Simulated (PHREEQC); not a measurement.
Solution (86 °C and 100 atm): 2.3 mmol/kgw Na2SiO3. Closed to the air; pH follows from the charge balance.

Equilibrium calculation in PHREEQC: ion-association model, phreeqc.dat.

Give the saturation index SI = log(IAP/K) of Chalcedony (SiO2), Quartz (SiO2), before anything precipitates. Which could form?

Chalcedony -0.48; Quartz -0.21. All of them are undersaturated. (pH 9.83.)

Under pressure, the constants of complexes without a molar volume in the database are unreliable. Constants without temperature data keep their 25 °C values here.
